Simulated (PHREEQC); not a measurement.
PHREEQC input (ion-association model, wateq4f.dat):

```
SOLUTION_SPECIES
  PO4-3 + 3H+ = H3PO4  # constants of phreeqc.dat
    -log_k 21.721
    -delta_h -10.1 kJ
SOLUTION 1
  temp 25
  units mol/kgw
  pH 7 charge
  F 0.541082
  Na 8.2e-05
  Si 0.086
  P 7.2e-05
END
```

Output (species under 1e-12 mol/kgw left out):

```
Initial solution 1.

-----------------------------Solution composition------------------------------

	Elements           Molality       Moles

	F                 5.411e-01   5.411e-01
	Na                8.200e-05   8.200e-05
	P                 7.200e-05   7.200e-05
	Si                8.600e-02   8.600e-02

----------------------------Description of solution----------------------------

                                       pH  =   0.868      Charge balance
                                       pe  =   4.000
                        Activity of water  =   0.995
                 Ionic strength (mol/kgw)  =   2.581e-01
                       Mass of water (kg)  =   1.000e+00
                 Total alkalinity (eq/kg)  =  -5.411e-01
                       Temperature (°C)  =  25.00
                  Electrical balance (eq)  =  -7.438e-15
 Percent error, 100*(Cat-|An|)/(Cat+|An|)  =  -0.00
                               Iterations  =  11
                                  Total H  = 1.112098e+02
                                  Total O  = 5.550657e+01

----------------------------Distribution of species----------------------------

                                               Log       Log       Log    mole V
   Species          Molality    Activity  Molality  Activity     Gamma  cm³/mol

   H+              1.721e-01   1.356e-01    -0.764    -0.868    -0.104      0.00
   H2O             5.551e+01   9.952e-01     1.744    -0.002     0.000     18.07
F             5.411e-01
   SiF6-2          8.598e-02   2.341e-02    -1.066    -1.631    -0.565     (0)
   HF              2.225e-02   2.361e-02    -1.653    -1.627     0.026     (0)
   H2F2            1.369e-03   1.453e-03    -2.864    -2.838     0.026     (0)
   F-              1.692e-04   1.161e-04    -3.771    -3.935    -0.164     (0)
   HF2-            1.533e-05   1.052e-05    -4.814    -4.978    -0.164     (0)
   NaF             3.775e-09   4.006e-09    -8.423    -8.397     0.026     (0)
Na            8.200e-05
   Na+             8.200e-05   5.995e-05    -4.086    -4.222    -0.136     (0)
   NaF             3.775e-09   4.006e-09    -8.423    -8.397     0.026     (0)
P             7.200e-05
   H3PO4           6.712e-05   7.123e-05    -4.173    -4.147     0.026     (0)
   H2PO4-          4.884e-06   3.569e-06    -5.311    -5.448    -0.136     (0)
   HPO4-2          6.003e-12   1.634e-12   -11.222   -11.787    -0.565     (0)
Si            8.600e-02
   SiF6-2          8.598e-02   2.341e-02    -1.066    -1.631    -0.565     (0)
   H4SiO4          1.726e-05   1.831e-05    -4.763    -4.737     0.026     (0)

------------------------------Saturation indices-------------------------------

  Phase               SI** log IAP   log K(298 K,   1 atm)

  Chalcedony       -1.18     -4.73   -3.55  SiO2
  Cristobalite     -1.15     -4.73   -3.59  SiO2
  H2(g)            -9.74    -12.89   -3.15  H2
  H2O(g)           -1.51     -0.00    1.51  H2O
  O2(g)           -63.72    -66.61   -2.89  O2
  Quartz           -0.75     -4.73   -3.98  SiO2
  Silicagel        -1.72     -4.73   -3.02  SiO2
  SiO2(a)          -2.02     -4.73   -2.71  SiO2

**For a gas, SI = log10(fugacity). Fugacity = pressure * phi / 1 atm.
  For ideal gases, phi = 1.
```

No solid was allowed to form. H3PO4, which wateq4f.dat lacks, is added to it with the constant of phreeqc.dat. SiF6-2 is the database's only silicon fluoride. Rows of some solids may be left out of the saturation table. The pe isn't typed and stays at its default of 4, so the indices of metals, sulfur and redox gases mean little.
